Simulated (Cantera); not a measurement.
# Equilibrium for thermal oxidation and active oxidation of silicon: Si + CO2 + H2

Feed: 1 mol Si, 0.67 mol CO2, 31 mol H2.

Equilibrium computed with Cantera from the NASA thermochemical tables; the gas is ideal and each condensed phase is pure. Candidate condensed phases: C, C6H6, C7H8, C8H18, H2O, Si, SiC, SiO2; 123 gas species. Mutual solubility and eutectic melting of coexisting phases are not modelled. The tables hold silica as quartz up to 1696 K and as liquid above; real silica turns to tridymite and cristobalite and melts near 1996 K. Rates play no part.

Task: Map the stable condensed phases over T = 1573, 1623, 1673, 1723, 1773, 1823, 1873, 1923, 1973, 2023, 2073, 2123 K and P in Pa = 0.10, 0.60, 3.6, 22, 130, 770, 4600, 28000, 170000, 1000000.

Result: 
```
T in K \ P in Pa
            0.10    0.60     3.6      22     130     770    4600   28000  170000 1000000
   2123        A       A       A       A       A       A       B       B       B       B
   2073        A       A       A       A       A       A       B       B       B       B
   2023        A       A       A       A       A       B       B       B       B       B
   1973        A       A       A       A       A       B       B       B       B       C
   1923        A       A       A       A       B       B       B       B       B       C
   1873        A       A       A       A       B       B       B       B       B       C
   1823        A       A       A       B       B       B       B       B       C       C
   1773        A       A       A       B       B       B       B       B       C       C
   1723        A       A       B       B       B       B       B       B       C       C
   1673        A       A       B       B       B       B       B       C       C       C
   1623        A       B       B       B       B       B       B       C       C       C
   1573        A       B       B       B       B       B       C       C       C       C
```
A: gas only; B: SiC; C: SiC + SiO2.
